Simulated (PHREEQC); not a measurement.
Predominance of Mn at 25 °C: total Mn 1e-07 mol/kgw, S(6) 0.0018, in an inert sodium salt; pH is set by adding NaOH or an inert acid, and the ionic strength runs from 0.11 to 0.25 mol/kgw over the map. No CO2 enters from the air. The second axis is pe, inside the stability field of water, with full redox equilibrium. The run lets Pyrochroite, MnS(Green), Pyrolusite, Manganite, Hausmannite, Bixbyite precipitate or redissolve, and no other solid.  Each point names the form that holds most of the Mn.

Model: ion-association model, wateq4f.dat, run in PHREEQC.

### Question
Which form predominates at each of these points? (1) pH 13, pe -2 (Eh -0.12 V); (2) pH 3, pe 12 (Eh 0.71 V); (3) pH 11, pe 8 (Eh 0.47 V).

### Answer
(1) Hausmannite (solid); (2) Mn+2; (3) Pyrolusite (solid).

Phases and species missing from the database can't appear, and slow reactions may keep a real system off this map.
